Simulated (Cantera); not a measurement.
Stirred combustor or abatement burner

A perfectly stirred reactor is fed with CH₄ : H₂ : O₂ : N₂ = 1 : 0.065 : 3.44 : 13 (molar parts), equivalence ratio 0.59, at 0.620 bar; it is adiabatic with a 450 K inlet, and is followed from long to short residence time, starting on the burning branch (τ in s: 0.28, 0.11, 0.04, 0.015, 0.0056, 0.0021, 0.00079, 0.0003, 0.00011, 4.2e-05, 1.6e-05, 5.9e-06).

Cantera simulation using GRI-Mech 3.0 (53 species, 325 reactions); the numbers are that mechanism's predictions, not measurements.

| τ (s) | T (K) | x CH₄ | x H₂ | x O₂ | x H₂O₂ | x CH₂O |
|---|---|---|---|---|---|---|
| 0.28 | 1761 | 6.41e-6 | 9.68e-5 | 0.0803 | 4.85e-8 | 6.60e-7 |
| 0.11 | 1757 | 1.17e-5 | 0.000172 | 0.0803 | 7.05e-8 | 1.27e-6 |
| 0.040 | 1748 | 2.20e-5 | 0.000325 | 0.0804 | 1.07e-7 | 2.55e-6 |
| 0.015 | 1734 | 4.10e-5 | 0.000593 | 0.0806 | 1.58e-7 | 4.94e-6 |
| 0.0056 | 1710 | 7.85e-5 | 0.00105 | 0.0811 | 2.36e-7 | 9.52e-6 |
| 0.0021 | 1671 | 0.000159 | 0.00175 | 0.0822 | 3.56e-7 | 1.86e-5 |
| 0.00079 | 1610 | 0.000365 | 0.00271 | 0.0847 | 5.59e-7 | 3.88e-5 |
| 0.00030 | 1507 | 0.00122 | 0.00418 | 0.0920 | 9.72e-7 | 0.000106 |
| 0.00011 | 450 | 0.0571 | 0.00371 | 0.197 | <1e-12 | <1e-12 |
| 4.2e-5 | 450 | 0.0571 | 0.00371 | 0.197 | <1e-12 | <1e-12 |
| 1.6e-5 | 450 | 0.0571 | 0.00371 | 0.197 | <1e-12 | <1e-12 |
| 5.9e-6 | 450 | 0.0571 | 0.00371 | 0.197 | <1e-12 | <1e-12 |
x: mole fraction; the columns are a selection and need not sum to one.
